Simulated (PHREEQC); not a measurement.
PHREEQC input (ion-association model, wateq4f.dat):

```
SOLUTION 1
  temp 25
  units mol/kgw
  pH 7 charge
  F 0.02827
  Na 0.01
  Si 4.5e-05
  Cl 0.019
END
```

Output (species under 1e-08 mol/kgw left out):

```
Initial solution 1.

-----------------------------Solution composition------------------------------

	Elements           Molality       Moles

	Cl                1.900e-02   1.900e-02
	F                 2.827e-02   2.827e-02
	Na                1.000e-02   1.000e-02
	Si                4.500e-05   4.500e-05

----------------------------Description of solution----------------------------

                                       pH  =   2.007      Charge balance
                                       pe  =   4.000
                        Activity of water  =   0.999
                 Ionic strength (mol/kgw)  =   2.112e-02
                       Mass of water (kg)  =   1.000e+00
                 Total alkalinity (eq/kg)  =  -3.727e-02
                       Temperature (°C)  =  25.00
                  Electrical balance (eq)  =  -2.392e-17
 Percent error, 100*(Cat-|An|)/(Cat+|An|)  =  -0.00
                               Iterations  =  10
                                  Total H  = 1.110495e+02
                                  Total O  = 5.550622e+01

----------------------------Distribution of species----------------------------

                                               Log       Log       Log    mole V
   Species          Molality    Activity  Molality  Activity     Gamma  cm³/mol

   H+              1.108e-02   9.832e-03    -1.956    -2.007    -0.052      0.00
   H2O             5.551e+01   9.989e-01     1.744    -0.000     0.000     18.07
Cl            1.900e-02
   Cl-             1.900e-02   1.643e-02    -1.721    -1.784    -0.063     (0)
F             2.827e-02
   HF              2.306e-02   2.318e-02    -1.637    -1.635     0.002     (0)
   F-              1.819e-03   1.572e-03    -2.740    -2.804    -0.064     (0)
   H2F2            1.393e-03   1.400e-03    -2.856    -2.854     0.002     (0)
   HF2-            1.618e-04   1.398e-04    -3.791    -3.855    -0.064     (0)
   SiF6-2          4.500e-05   2.593e-05    -4.347    -4.586    -0.239     (0)
   NaF             7.821e-06   7.859e-06    -5.107    -5.105     0.002     (0)
Na            1.000e-02
   Na+             9.992e-03   8.690e-03    -2.000    -2.061    -0.061     (0)
   NaF             7.821e-06   7.859e-06    -5.107    -5.105     0.002     (0)
Si            4.500e-05
   SiF6-2          4.500e-05   2.593e-05    -4.347    -4.586    -0.239     (0)

------------------------------Saturation indices-------------------------------

  Phase               SI** log IAP   log K(298 K,   1 atm)

  Chalcedony       -6.36     -9.92   -3.55  SiO2
  Cristobalite     -6.33     -9.92   -3.59  SiO2
  H2(g)           -12.01    -15.16   -3.15  H2
  H2O(g)           -1.51     -0.00    1.51  H2O
  Halite           -5.43     -3.85    1.58  NaCl
  O2(g)           -59.16    -62.05   -2.89  O2
  Quartz           -5.94     -9.92   -3.98  SiO2
  Silicagel        -6.90     -9.92   -3.02  SiO2
  SiO2(a)          -7.20     -9.92   -2.71  SiO2

**For a gas, SI = log10(fugacity). Fugacity = pressure * phi / 1 atm.
  For ideal gases, phi = 1.
```

This is a speciation only: nothing precipitates in the calculation. Species that the database lacks are ignored. wateq4f.dat counts part of the HF as a dimer, H2F2, which phreeqc.dat doesn't know; its constant is uncertain. SiF6-2 is the database's only silicon fluoride. Rows of some solids may be left out of the saturation table. The pe isn't typed and stays at its default of 4, so the indices of metals, sulfur and redox gases mean little.
